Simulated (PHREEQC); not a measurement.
Part of a PHREEQC output (ion-association model, wateq4f.dat) (species under 1e-09 mol/kgw left out):

```
Initial solution 1.

-----------------------------Solution composition------------------------------

	Elements           Molality       Moles

	F                 1.800e-04   1.800e-04
	Mg                3.000e-04   3.000e-04
	Na                1.800e-04   1.800e-04
	Ni                2.600e-03   2.600e-03
	S(6)              2.900e-03   2.900e-03

----------------------------Description of solution----------------------------

                                       pH  =   5.746      Charge balance
                                       pe  =   4.000
                        Activity of water  =   1.000
                 Ionic strength (mol/kgw)  =   8.955e-03
                       Mass of water (kg)  =   1.000e+00
                 Total alkalinity (eq/kg)  =   1.415e-13
                       Temperature (°C)  =  90.00
                  Electrical balance (eq)  =   1.084e-12
 Percent error, 100*(Cat-|An|)/(Cat+|An|)  =   0.00
                               Iterations  =   5
                                  Total H  = 1.110124e+02
                                  Total O  = 5.551782e+01

----------------------------Distribution of species----------------------------

                                               Log       Log       Log    mole V
   Species          Molality    Activity  Molality  Activity     Gamma  cm³/mol

   H+              1.982e-06   1.795e-06    -5.703    -5.746    -0.043      0.00
   OH-             2.319e-07   2.068e-07    -6.635    -6.684    -0.050     (0)
   H2O             5.551e+01   9.999e-01     1.744    -0.000     0.000     18.66
F             1.800e-04
   F-              1.710e-04   1.525e-04    -3.767    -3.817    -0.050     (0)
   NiF+            4.398e-06   3.929e-06    -5.357    -5.406    -0.049     (0)
   MgF+            3.090e-06   2.764e-06    -5.510    -5.558    -0.048     (0)
   HF              1.502e-06   1.506e-06    -5.823    -5.822     0.001     (0)
   NaF             1.396e-08   1.399e-08    -7.855    -7.854     0.001     (0)
   HF2-            1.065e-09   9.494e-10    -8.973    -9.023    -0.050     (0)
Mg            3.000e-04
   Mg+2            1.603e-04   1.044e-04    -3.795    -3.981    -0.186     (0)
   MgSO4           1.366e-04   1.369e-04    -3.865    -3.864     0.001     (0)
   MgF+            3.090e-06   2.764e-06    -5.510    -5.558    -0.048     (0)
   MgOH+           2.905e-08   2.614e-08    -7.537    -7.583    -0.046     (0)
Na            1.800e-04
   Na+             1.782e-04   1.594e-04    -3.749    -3.797    -0.048     (0)
   NaSO4-          1.768e-06   1.586e-06    -5.753    -5.800    -0.047     (0)
   NaF             1.396e-08   1.399e-08    -7.855    -7.854     0.001     (0)
Ni            2.600e-03
   Ni+2            2.028e-03   1.291e-03    -2.693    -2.889    -0.196     (0)
   NiSO4           5.627e-04   5.639e-04    -3.250    -3.249     0.001     (0)
   NiOH+           4.736e-06   4.230e-06    -5.325    -5.374    -0.049     (0)
   NiF+            4.398e-06   3.929e-06    -5.357    -5.406    -0.049     (0)
   Ni(SO4)2-2      4.252e-08   2.707e-08    -7.371    -7.567    -0.196     (0)
S(6)          2.900e-03
   SO4-2           2.197e-03   1.415e-03    -2.658    -2.849    -0.191     (0)
   NiSO4           5.627e-04   5.639e-04    -3.250    -3.249     0.001     (0)
   MgSO4           1.366e-04   1.369e-04    -3.865    -3.864     0.001     (0)
   NaSO4-          1.768e-06   1.586e-06    -5.753    -5.800    -0.047     (0)
   HSO4-           1.512e-06   1.352e-06    -5.821    -5.869    -0.048     (0)
   Ni(SO4)2-2      4.252e-08   2.707e-08    -7.371    -7.567    -0.196     (0)

------------------------------Saturation indices-------------------------------

  Phase               SI** log IAP   log K(363 K,   1 atm)

  Brucite          -5.77      7.51   13.28  Mg(OH)2
  Bunsenite        -0.71      8.60    9.31  NiO
  Epsomite         -5.06     -6.83   -1.77  MgSO4:7H2O
  H2(g)           -19.49    -22.87   -3.38  H2
  H2O(g)           -0.13     -0.00    0.13  H2O
  Mirabilite      -11.82    -10.44    1.38  Na2SO4:10H2O
  Morenosite       -3.76     -5.74   -1.97  NiSO4:7H2O
  Ni(OH)2          -6.19      8.60   14.79  Ni(OH)2
  Ni4(OH)6SO4     -11.93     20.07   32.00  Ni4(OH)6SO4
  O2(g)           -26.30    -29.41   -3.11  O2
  Retgersite       -3.84     -5.74   -1.90  NiSO4:6H2O
  Thenardite      -10.19    -10.44   -0.25  Na2SO4

**For a gas, SI = log10(fugacity). Fugacity = pressure * phi / 1 atm.
  For ideal gases, phi = 1.
```

Question: What share of the S does its main species hold, and what mean charge does dissolved S carry?

Answer: SO4-2 holds 76 % of the S; over all its species the charge per S is -1.52.

Precipitation was switched off in this run. At this temperature some constants are extrapolated from 25 °C, and those without enthalpy data are left unchanged. Rows of some solids may be left out of the saturation table. The pe isn't typed and stays at its default of 4, so the indices of metals, sulfur and redox gases mean little. Solids whose constants lack an enthalpy keep their 25 °C log K in the table.
